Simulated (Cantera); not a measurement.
## Formation from one mole of N2

Cantera with NASA thermochemical tables; ideal gases at 1 bar, condensed phases pure. Values are per mole of reaction as written; species without (g) are pure solids or liquids, kept so even where they would boil at 1 bar. TiN, VN: taken at fixed stoichiometry.

1.5 Si + N2(g) ⇌ 0.5 Si3N4

```json
[
 {"T (K)": "698", "ΔH° (kJ)": "-374.2", "ΔS° (J/K)": "-167.9", "ΔG° (kJ)": "-257.1", "log10 K": "19.24"},
 {"T (K)": "748", "ΔH° (kJ)": "-374.2", "ΔS° (J/K)": "-167.8", "ΔG° (kJ)": "-248.7", "log10 K": "17.36"},
 {"T (K)": "798", "ΔH° (kJ)": "-374.1", "ΔS° (J/K)": "-167.6", "ΔG° (kJ)": "-240.3", "log10 K": "15.73"},
 {"T (K)": "848", "ΔH° (kJ)": "-373.9", "ΔS° (J/K)": "-167.4", "ΔG° (kJ)": "-231.9", "log10 K": "14.28"},
 {"T (K)": "898", "ΔH° (kJ)": "-373.7", "ΔS° (J/K)": "-167.2", "ΔG° (kJ)": "-223.5", "log10 K": "13.00"}
]
```

2 Ti + N2(g) ⇌ 2 TiN

```csv
T (K),ΔH° (kJ),ΔS° (J/K),ΔG° (kJ),log10 K
698,-672.4,-187.3,-541.7,40.54
748,-671.9,-186.6,-532.3,37.17
798,-671.4,-186.0,-523.0,34.23
848,-671.0,-185.5,-513.7,31.64
898,-670.6,-185.0,-504.5,29.34
```

2 Cr + N2(g) ⇌ 2 CrN

```tsv
T (K)	ΔH° (kJ)	ΔS° (J/K)	ΔG° (kJ)	log10 K
698	-227.7	-149.1	-123.6	9.25
748	-227.0	-148.1	-116.2	8.11
798	-226.3	-147.2	-108.8	7.12
848	-225.7	-146.4	-101.5	6.25
898	-225.1	-145.8	-94.2	5.48
```

2 V + N2(g) ⇌ 2 VN

```
T (K)  ΔH° (kJ)  ΔS° (J/K)  ΔG° (kJ)  log10 K
-----  --------  ---------  --------  -------
698      -431.2     -169.4    -313.0    23.42
748      -430.6     -168.5    -304.6    21.27
798      -429.9     -167.6    -296.2    19.39
848      -429.2     -166.8    -287.8    17.73
898      -428.5     -166.0    -279.5    16.26
```
